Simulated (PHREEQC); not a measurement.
Part of a PHREEQC output (ion-association model, phreeqc.dat) (species under 1e-09 mol/kgw left out):

```
Initial solution 1.

-----------------------------Solution composition------------------------------

	Elements           Molality       Moles

	Al                2.600e-01   2.600e-01
	K                 1.300e-01   1.300e-01
	N(5)              7.800e-01   7.800e-01

----------------------------Description of solution----------------------------

                                       pH  =   3.769      Charge balance
                                       pe  =   4.000
    Specific Conductance (µS/cm,  80°C)  = 105001
                        Density (g/cm³)  =   1.01900
                               Volume (L)  =   1.04286
                        Activity of water  =   0.980
                 Ionic strength (mol/kgw)  =   1.326e+00
                       Mass of water (kg)  =   1.000e+00
                 Total alkalinity (eq/kg)  =   1.300e-01
                       Temperature (°C)  =  80.00
                           Pressure (atm)  = 100.00
                  Electrical balance (eq)  =  -8.144e-12
 Percent error, 100*(Cat-|An|)/(Cat+|An|)  =  -0.00
                               Iterations  =  11
                                  Total H  = 1.111429e+02
                                  Total O  = 5.797645e+01

----------------------------Distribution of species----------------------------

                                               Log       Log       Log    mole V
   Species          Molality    Activity  Molality  Activity     Gamma  cm³/mol

   H+              2.378e-04   1.702e-04    -3.624    -3.769    -0.145      0.00
   OH-             3.008e-09   1.591e-09    -8.522    -8.798    -0.277     -1.83
   H2O             5.551e+01   9.801e-01     1.744    -0.009     0.000     18.45
Al            2.600e-01
   Al+3            1.562e-01   7.713e-03    -0.806    -2.113    -1.306    -41.37
   AlOH+2          7.765e-02   1.115e-02    -1.110    -1.953    -0.843    -27.26
   Al(OH)2+        2.600e-02   1.600e-02    -1.585    -1.796    -0.211     (0)
   Al(OH)3         1.724e-04   2.340e-04    -3.763    -3.631     0.133     (0)
   Al(OH)4-        1.951e-05   1.129e-05    -4.710    -4.947    -0.238     (0)
K             1.300e-01
   K+              1.300e-01   7.197e-02    -0.886    -1.143    -0.257     11.18
N(5)          7.800e-01
   NO3-            7.800e-01   3.895e-01    -0.108    -0.409    -0.302     32.88

------------------------------Saturation indices-------------------------------

  Phase               SI** log IAP   log K(353 K, 100 atm)

  Al(OH)3(a)        1.41      9.17    7.75  Al(OH)3
  Gibbsite          3.63      9.17    5.53  Al(OH)3
  H2(g)           -15.76    -18.93   -3.17  H2
  H2O(g)           -0.32     -0.01    0.31  H2O
  O2(g)           -36.47    -39.63   -3.15  O2

**For a gas, SI = log10(fugacity). Fugacity = pressure * phi / 1 atm.
  For ideal gases, phi = 1.
```

**Question.** What share of the Al does its main species hold, and what mean charge does dissolved Al carry?

**Answer.** Al+3 holds 60 % of the Al; over all its species the charge per Al is 2.50.

No solid was allowed to form. The solution is supersaturated, for example in Gibbsite (slow to form), so a real one may precipitate; this is no full list. Ionic strength above about 0.7 mol/kgw puts this run outside the model's range. Complexes and solids missing from the database can't appear. Under pressure, the constants of complexes without a molar volume in the database are unreliable. At this temperature some constants are extrapolated from 25 °C, and those without enthalpy data are left unchanged. Rows of some solids may be left out of the saturation table. The pe isn't typed and stays at its default of 4, so the indices of metals, sulfur and redox gases mean little. The printed conductance leaves out ions that have no diffusion coefficient in the database. Solids whose constants lack an enthalpy keep their 25 °C log K in the table. Solids without a molar volume get a wrong pressure term in the table.
